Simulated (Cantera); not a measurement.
**Reactions in the system C-Cl-H-Ti**

Source: NASA polynomial tables (part measured, part estimated), evaluated in Cantera. Values are per mole of reaction as written; species without (g) are pure solids or liquids, kept so even where they would boil at 1 bar.

4 CH2Cl2(g) + TiCl4 → 4 CHCl3(g) + Ti + 2 H2(g)

```csv
T (K),ΔH° (kJ),ΔS° (J/K),ΔG° (kJ),log10 K
300,774.1,140.5,731.9,-127.44
448,773.6,139.2,711.2,-82.92
473,773.5,139.0,707.8,-78.16
498,773.4,138.8,704.3,-73.87
523,773.2,138.5,700.8,-69.99
548,773.1,138.2,697.4,-66.47
```
